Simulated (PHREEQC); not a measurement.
PHREEQC input (ion-association model, phreeqc.dat):

```
SOLUTION 1
  temp 25
  units mol/kgw
  pH 7 charge
  N(-3) 0.0015
  Si 0.0004
  K 0.0104
  C(4) 0.0048
END
```

Output (species under 1e-12 mol/kgw left out):

```
Initial solution 1.

-----------------------------Solution composition------------------------------

	Elements           Molality       Moles

	C(4)              4.800e-03   4.800e-03
	K                 1.040e-02   1.040e-02
	N(-3)             1.500e-03   1.500e-03
	Si                4.000e-04   4.000e-04

----------------------------Description of solution----------------------------

                                       pH  =  10.982      Charge balance
                                       pe  =   4.000
    Specific Conductance (µS/cm,  25°C)  = 1437
                        Density (g/cm³)  =   0.99769
                               Volume (L)  =   1.00310
                        Activity of water  =   1.000
                 Ionic strength (mol/kgw)  =   1.458e-02
                       Mass of water (kg)  =   1.000e+00
                 Total alkalinity (eq/kg)  =   1.190e-02
                       Total CO2 (mol/kg)  =   4.800e-03
                       Temperature (°C)  =  25.00
                  Electrical balance (eq)  =  -2.819e-18
 Percent error, 100*(Cat-|An|)/(Cat+|An|)  =  -0.00
                               Iterations  =   9
                                  Total H  = 1.110199e+02
                                  Total O  = 5.552332e+01

----------------------------Distribution of species----------------------------

                                               Log       Log       Log    mole V
   Species          Molality    Activity  Molality  Activity     Gamma  cm³/mol

   OH-             1.100e-03   9.712e-04    -2.959    -3.013    -0.054     -4.01
   H+              1.157e-11   1.042e-11   -10.937   -10.982    -0.045      0.00
   H2O             5.551e+01   9.997e-01     1.744    -0.000     0.000     18.07
C(4)          4.800e-03
   CO3-2           4.150e-03   2.601e-03    -2.382    -2.585    -0.203     -4.93
   HCO3-           6.495e-04   5.779e-04    -3.187    -3.238    -0.051     24.80
   CO2             1.350e-08   1.354e-08    -7.870    -7.868     0.001     34.43
K             1.040e-02
   K+              1.040e-02   9.187e-03    -1.983    -2.037    -0.054      9.09
N(-3)         1.500e-03
   NH3             1.469e-03   1.474e-03    -2.833    -2.831     0.001     24.42
   NH4+            3.066e-05   2.695e-05    -4.513    -4.569    -0.056     18.04
Si            4.000e-04
   H3SiO4-         3.733e-04   3.303e-04    -3.428    -3.481    -0.053     28.06
   H4SiO4          2.326e-05   2.334e-05    -4.633    -4.632     0.001     52.08
   H2SiO4-2        3.441e-06   2.157e-06    -5.463    -5.666    -0.203     (0)

------------------------------Saturation indices-------------------------------

  Phase               SI** log IAP   log K(298 K,   1 atm)

  Chalcedony       -1.08     -4.63   -3.55  SiO2
  CO2(g)           -6.40     -7.87   -1.47  CO2
  H2(g)           -30.01    -33.11   -3.10  H2
  H2O(g)           -1.50     -0.00    1.50  H2O
  NH3(g)           -4.63     -2.83    1.80  NH3
  O2(g)           -23.26    -26.15   -2.89  O2
  Quartz           -0.65     -4.63   -3.98  SiO2
  SiO2(a)          -1.92     -4.63   -2.71  SiO2

**For a gas, SI = log10(fugacity). Fugacity = pressure * phi / 1 atm.
  For ideal gases, phi = 1.
```

No solid was allowed to form. Species that the database lacks are ignored. Rows of some solids may be left out of the saturation table. The pe isn't typed and stays at its default of 4, so the indices of metals, sulfur and redox gases mean little.
